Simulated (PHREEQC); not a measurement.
Part of a PHREEQC output (ion-association model, wateq4f.dat) (species under 1e-09 mol/kgw left out):

```
Initial solution 1.

-----------------------------Solution composition------------------------------

	Elements           Molality       Moles

	C(4)              1.300e-04   1.300e-04
	N(-3)             1.300e-02   1.300e-02

----------------------------Description of solution----------------------------

                                       pH  =  10.730      Charge balance
                                       pe  =   4.000
                        Activity of water  =   1.000
                 Ionic strength (mol/kgw)  =   6.905e-04
                       Mass of water (kg)  =   1.000e+00
                 Total alkalinity (eq/kg)  =   1.300e-02
                       Total CO2 (mol/kg)  =   1.300e-04
                       Temperature (°C)  =  20.00
                  Electrical balance (eq)  =  -4.825e-18
 Percent error, 100*(Cat-|An|)/(Cat+|An|)  =  -0.00
                               Iterations  =   9
                                  Total H  = 1.110524e+02
                                  Total O  = 5.550698e+01

----------------------------Distribution of species----------------------------

                                               Log       Log       Log    mole V
   Species          Molality    Activity  Molality  Activity     Gamma  cm³/mol

   OH-             3.755e-04   3.645e-04    -3.425    -3.438    -0.013     (0)
   H2O             5.551e+01   9.998e-01     1.744    -0.000     0.000     18.05
C(4)          1.300e-04
   CO3-2           9.252e-05   8.231e-05    -4.034    -4.085    -0.051     (0)
   HCO3-           3.748e-05   3.640e-05    -4.426    -4.439    -0.013     (0)
   CO2             1.633e-09   1.633e-09    -8.787    -8.787     0.000     (0)
N(-3)         1.300e-02
   NH3             1.240e-02   1.240e-02    -1.907    -1.907     0.000     (0)
   NH4+            5.980e-04   5.806e-04    -3.223    -3.236    -0.013     (0)

------------------------------Saturation indices-------------------------------

  Phase               SI** log IAP   log K(293 K,   1 atm)

  CO2(g)           -7.38     -8.79   -1.41  CO2
  H2(g)           -29.46    -32.59   -3.13  H2
  H2O(g)           -1.64     -0.00    1.64  H2O
  NH3(g)           -3.78     -1.91    1.87  NH3
  O2(g)           -25.99    -28.85   -2.85  O2

**For a gas, SI = log10(fugacity). Fugacity = pressure * phi / 1 atm.
  For ideal gases, phi = 1.
```

Problem. What share of the N does its main species hold, and what mean charge does dissolved N carry?

Solution. NH3 holds 95 % of the N; over all its species the charge per N is 0.05.

Precipitation was switched off in this run. Complexes and solids missing from the database can't appear. Rows of some solids may be left out of the saturation table. The pe isn't typed and stays at its default of 4, so the indices of metals, sulfur and redox gases mean little.
